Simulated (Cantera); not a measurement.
Feed: 1 mol acetone, 42 mol H2, held at 1148.15 K and 150 Torr.

Equilibrium computed with Cantera from the NASA thermochemical tables; the gas is ideal and each condensed phase is pure. Candidate condensed phases: C, C6H6, C7H8, C8H18, H2O; 110 gas species. The feed counts by its element totals alone. Equilibrium is a limit: real reactors are often held back by kinetics, nucleation or transport.

Base state: H2 0.974, CO 0.0216, CH4 0.00451, H2O 0.000202 (mole fractions); condensed: C(graphite).

### Question
What changes in the equilibrium state with this change: acetone replaced by CH4?

### Answer
```csv
species,before,after
H2,0.974,0.995
CH4,0.00451,0.00471
CO,0.0216,0
H2O,0.000202,0
"C(graphite), mol",1.80,0.794
```
